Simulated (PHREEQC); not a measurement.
PHREEQC input (ion-association model, wateq4f.dat):

```
SOLUTION_SPECIES
  PO4-3 + 3H+ = H3PO4  # constants of phreeqc.dat
    -log_k 21.721
    -delta_h -10.1 kJ
SOLUTION 1
  temp 14
  units mol/kgw
  pH 7 charge
  P 0.01
  Na 0.0128
  As(5) 0.0014
  Si 2.2e-07
END
```

Output (species under 1e-12 mol/kgw left out):

```
Initial solution 1.

-----------------------------Solution composition------------------------------

	Elements           Molality       Moles

	As(5)             1.400e-03   1.400e-03
	Na                1.280e-02   1.280e-02
	P                 1.000e-02   1.000e-02
	Si                2.200e-07   2.200e-07

----------------------------Description of solution----------------------------

                                       pH  =   6.218      Charge balance
                                       pe  =   4.000
                        Activity of water  =   1.000
                 Ionic strength (mol/kgw)  =   1.416e-02
                       Mass of water (kg)  =   1.000e+00
                 Total alkalinity (eq/kg)  =   1.400e-03
                       Temperature (°C)  =  14.00
                  Electrical balance (eq)  =  -3.729e-14
 Percent error, 100*(Cat-|An|)/(Cat+|An|)  =  -0.00
                               Iterations  =   7
                                  Total H  = 1.110338e+02
                                  Total O  = 5.555182e+01

----------------------------Distribution of species----------------------------

                                               Log       Log       Log    mole V
   Species          Molality    Activity  Molality  Activity     Gamma  cm³/mol

   H+              6.701e-07   6.053e-07    -6.174    -6.218    -0.044      0.00
   OH-             7.718e-09   6.839e-09    -8.113    -8.165    -0.052     (0)
   H2O             5.551e+01   9.996e-01     1.744    -0.000     0.000     18.03
As(5)         1.400e-03
   H2AsO4-         1.212e-03   1.078e-03    -2.916    -2.968    -0.051     (0)
   HAsO4-2         1.877e-04   1.172e-04    -3.727    -3.931    -0.205     (0)
   H3AsO4          1.163e-07   1.167e-07    -6.934    -6.933     0.001     (0)
   AsO4-3          9.441e-10   3.271e-10    -9.025    -9.485    -0.460     (0)
Na            1.280e-02
   Na+             1.278e-02   1.138e-02    -1.893    -1.944    -0.051     (0)
   NaHPO4-         1.875e-05   1.674e-05    -4.727    -4.776    -0.049     (0)
P             1.000e-02
   H2PO4-          8.786e-03   7.843e-03    -2.056    -2.105    -0.049     (0)
   HPO4-2          1.195e-03   7.546e-04    -2.923    -3.122    -0.200     (0)
   NaHPO4-         1.875e-05   1.674e-05    -4.727    -4.776    -0.049     (0)
   H3PO4           6.081e-07   6.101e-07    -6.216    -6.215     0.001     (0)
   PO4-3           1.258e-09   4.473e-10    -8.900    -9.349    -0.449     (0)
Si            2.200e-07
   H4SiO4          2.200e-07   2.207e-07    -6.658    -6.656     0.001     (0)
   H3SiO4-         4.011e-11   3.562e-11   -10.397   -10.448    -0.052     (0)

------------------------------Saturation indices-------------------------------

  Phase               SI** log IAP   log K(287 K,   1 atm)

  As2O5(cr)       -22.31    -13.87    8.44  As2O5
  Chalcedony       -2.97     -6.66   -3.68  SiO2
  Cristobalite     -2.91     -6.66   -3.74  SiO2
  H2(g)           -20.44    -23.54   -3.10  H2
  H2O(g)           -1.81     -0.00    1.81  H2O
  O2(g)           -46.19    -48.99   -2.80  O2
  Quartz           -2.51     -6.66   -4.15  SiO2
  Silicagel        -3.51     -6.66   -3.14  SiO2
  SiO2(a)          -3.85     -6.66   -2.81  SiO2

**For a gas, SI = log10(fugacity). Fugacity = pressure * phi / 1 atm.
  For ideal gases, phi = 1.
```

Precipitation was switched off in this run. H3PO4, which wateq4f.dat lacks, is added to it with the constant of phreeqc.dat. Constants without temperature data keep their 25 °C values here. Rows of some solids may be left out of the saturation table. The pe isn't typed and stays at its default of 4, so the indices of metals, sulfur and redox gases mean little. Solids whose constants lack an enthalpy keep their 25 °C log K in the table.
